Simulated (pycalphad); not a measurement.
**Effect of Ti content in Si-Ti**

All values are pycalphad results on the COST 507 light-alloy database (1999) (1 atm), not direct measurements. These are 1990s assessments: newer ones move some temperatures and phases. Amounts are mole fractions of atoms. Diffusion is slow at the low end, where real alloys seldom reach equilibrium.

```csv
alloy,liquidus (K),first solid,solidus (K),phases at 650 K
Si-25.13Ti (wt.%),1630,diamond (Si),1604,"diamond (Si) 0.51, SI2TI 0.49"
Si-45.52Ti (wt.%),1757,SI2TI,1604,"SI2TI 0.99, diamond (Si) 0.01"
Si-76.63Ti (wt.%),[?],[?],[?],[?]
```

Q: What belongs in the gaps?

A: 
- Si-76.63Ti (wt.%), liquidus (K): 2373
- Si-76.63Ti (wt.%), first solid: SI3TI5
- Si-76.63Ti (wt.%), solidus (K): 1613
- Si-76.63Ti (wt.%), phases at 650 K: SI3TI5 0.74, SITI3 0.26

Database names, with the compositions (at.%) that they take in these runs: SI2TI: Si 67 Ti 33; SI3TI5: Ti 63 Si 36; SITI3: Ti 75 Si 25.
